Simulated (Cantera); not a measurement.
Reactions in the system N-O-V

Standard-state values (1 bar) from the NASA 1993 polynomials, evaluated with Cantera. Values are per mole of reaction as written; species without (g) are pure solids or liquids, kept so even where they would boil at 1 bar. VN, VO: taken at fixed stoichiometry.

6 VN + 2 O3(g) = 3 N2(g) + 6 VO

| T (K) | ΔH° (kJ) | ΔS° (J/K) | ΔG° (kJ) | log10 K |
|---|---|---|---|---|
| 1050 | -1550.7 | 145.3 | -1703.3 | 84.73 |
| 1125 | -1548.3 | 147.5 | -1714.3 | 79.59 |
| 1200 | -1545.8 | 149.7 | -1725.4 | 75.10 |
| 1275 | -1543.0 | 152.0 | -1736.7 | 71.15 |
| 1350 | -1540.0 | 154.2 | -1748.2 | 67.64 |
| 1425 | -1537.0 | 156.4 | -1759.9 | 64.51 |
| 1500 | -1533.8 | 158.6 | -1771.7 | 61.69 |

3 V2O5 + N2O(g) = 3 V2O4 + 2 NO2(g)

| T (K) | ΔH° (kJ) | ΔS° (J/K) | ΔG° (kJ) | log10 K |
|---|---|---|---|---|
| 1050 | 176.9 | 33.6 | 141.6 | -7.04 |
| 1125 | 174.5 | 31.4 | 139.2 | -6.46 |
| 1200 | 172.4 | 29.6 | 136.9 | -5.96 |
| 1275 | 170.7 | 28.3 | 134.7 | -5.52 |
| 1350 | 169.5 | 27.3 | 132.6 | -5.13 |
| 1425 | 168.6 | 26.6 | 130.6 | -4.79 |
| 1500 | 168.0 | 26.3 | 128.6 | -4.48 |

2 N(g) + VO = NO(g) + VN

| T (K) | ΔH° (kJ) | ΔS° (J/K) | ΔG° (kJ) | log10 K |
|---|---|---|---|---|
| 1050 | -651.3 | -118.2 | -527.2 | 26.23 |
| 1125 | -652.4 | -119.2 | -518.3 | 24.07 |
| 1200 | -653.5 | -120.1 | -509.3 | 22.17 |
| 1275 | -654.6 | -121.0 | -500.3 | 20.50 |
| 1350 | -655.7 | -121.9 | -491.2 | 19.01 |
| 1425 | -656.8 | -122.7 | -482.0 | 17.67 |
| 1500 | -658.0 | -123.4 | -472.8 | 16.46 |

VO + V2O5 = 3 VO2(g)

| T (K) | ΔH° (kJ) | ΔS° (J/K) | ΔG° (kJ) | log10 K |
|---|---|---|---|---|
| 1050 | 1169.2 | 477.0 | 668.4 | -33.25 |
| 1125 | 1162.9 | 471.2 | 632.8 | -29.38 |
| 1200 | 1156.5 | 465.7 | 597.7 | -26.02 |
| 1275 | 1150.0 | 460.5 | 563.0 | -23.06 |
| 1350 | 1143.6 | 455.5 | 528.6 | -20.45 |
| 1425 | 1137.0 | 450.8 | 494.6 | -18.13 |
| 1500 | 1130.5 | 446.3 | 461.0 | -16.05 |
